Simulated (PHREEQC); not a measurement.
Part of a PHREEQC output (ion-association model, wateq4f.dat) (species under 1e-09 mol/kgw left out):

```
Initial solution 1.

-----------------------------Solution composition------------------------------

	Elements           Molality       Moles

	As(5)             6.600e-03   6.600e-03
	Cl                1.673e-01   1.673e-01
	Na                1.732e-01   1.732e-01

----------------------------Description of solution----------------------------

                                       pH  =   3.486      Charge balance
                                       pe  =   4.000
                        Activity of water  =   0.994
                 Ionic strength (mol/kgw)  =   1.736e-01
                       Mass of water (kg)  =   1.000e+00
                 Total alkalinity (eq/kg)  =  -7.000e-04
                       Temperature (°C)  =  25.00
                  Electrical balance (eq)  =   3.549e-11
 Percent error, 100*(Cat-|An|)/(Cat+|An|)  =   0.00
                               Iterations  =   9
                                  Total H  = 1.110263e+02
                                  Total O  = 5.553262e+01

----------------------------Distribution of species----------------------------

                                               Log       Log       Log    mole V
   Species          Molality    Activity  Molality  Activity     Gamma  cm³/mol

   H+              4.064e-04   3.264e-04    -3.391    -3.486    -0.095      0.00
   H2O             5.551e+01   9.941e-01     1.744    -0.003     0.000     18.07
As(5)         6.600e-03
   H2AsO4-         6.300e-03   4.741e-03    -2.201    -2.324    -0.123     (0)
   H3AsO4          2.967e-04   3.088e-04    -3.528    -3.510     0.017     (0)
   HAsO4-2         3.133e-06   1.005e-06    -5.504    -5.998    -0.494     (0)
Cl            1.673e-01
   Cl-             1.673e-01   1.209e-01    -0.777    -0.918    -0.141     (0)
Na            1.732e-01
   Na+             1.732e-01   1.301e-01    -0.761    -0.886    -0.124     (0)

------------------------------Saturation indices-------------------------------

  Phase               SI** log IAP   log K(298 K,   1 atm)

  As2O5(cr)       -15.24     -7.01    8.23  As2O5
  H2(g)           -14.97    -18.12   -3.15  H2
  H2O(g)           -1.51     -0.00    1.51  H2O
  Halite           -3.39     -1.80    1.58  NaCl
  O2(g)           -53.25    -56.14   -2.89  O2

**For a gas, SI = log10(fugacity). Fugacity = pressure * phi / 1 atm.
  For ideal gases, phi = 1.
```

**Question.** What share of the As does its main species hold, and what mean charge does dissolved As carry?

**Answer.** H2AsO4- holds 95 % of the As; over all its species the charge per As is -0.96.

Precipitation was switched off in this run. Rows of some solids may be left out of the saturation table. The pe isn't typed and stays at its default of 4, so the indices of metals, sulfur and redox gases mean little.
